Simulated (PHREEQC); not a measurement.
Make-up at 25 °C: 0.33 mmol/kgw HF, 0.0066 mmol/kgw NH4HF2 and 0.015 mmol/kgw (NH4)2SiF6. It is in equilibrium with CO2 at log p = -3.5 (atm). Otherwise closed; pH follows from the charge balance.

The numbers come from PHREEQC with the ion-association model, wateq4f.dat.

Q: Give the saturation index SI = log(IAP/K) of SiO2(a) (SiO2), Quartz (SiO2), Chalcedony (SiO2), before anything precipitates. Which could form?

A: SiO2(a) -2.11; Quartz -0.84; Chalcedony -1.27. All of them are undersaturated. (pH 3.57.)

SiF6-2 is the database's only silicon fluoride.

A positive SI says that a solid can form, not how fast.
